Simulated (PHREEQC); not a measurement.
A solution holds 0.0096 mol/kgw Cs2CO3, 0.25 mol/kgw (NH4)2HPO4 and 0.18 mol/kgw HCl, at 45 °C. Closed to the air; pH follows from the charge balance.

Computed with PHREEQC (ion-association model, wateq4f.dat).

No solid was allowed to form.

Q: Estimate the pH, ionic strength.

A: pH 6.30; ionic strength 0.599 mol/kgw.

Q: In which forms is C present?

A: HCO3- 63 %, CO2 37 % of the C.

Species that the database lacks are ignored. H3PO4, which wateq4f.dat lacks, is added to it with the constant of phreeqc.dat. At this temperature some constants are extrapolated from 25 °C, and those without enthalpy data are left unchanged.
